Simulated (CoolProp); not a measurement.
The fluid at 388.7 K and 0.332 MPa is throttled through a valve to 0.0507 MPa with no heat exchange. The same conditions are run with several fluids, on thermodynamics alone (safety and materials aside).

The numbers come from the reference Helmholtz-energy equation of state of each fluid (C2F6 (R116): Lemmon 2006; hydrogen chloride: Thol 2018; R1234ze(Z): Akasaka 2019; 1-butene: Lemmon 2005; normal hydrogen: Leachman 2009) in CoolProp.

| fluid | temperature change (K) | final density (kg/m³) |
|---|---|---|
| C2F6 (R116) | -1.2 | 2.18 |
| hydrogen chloride | -2.5 | 0.576 |
| R1234ze(Z) | -4.4 | 1.82 |
| 1-butene | -3.2 | 0.893 |
| normal hydrogen | +0.1 | 0.0316 |
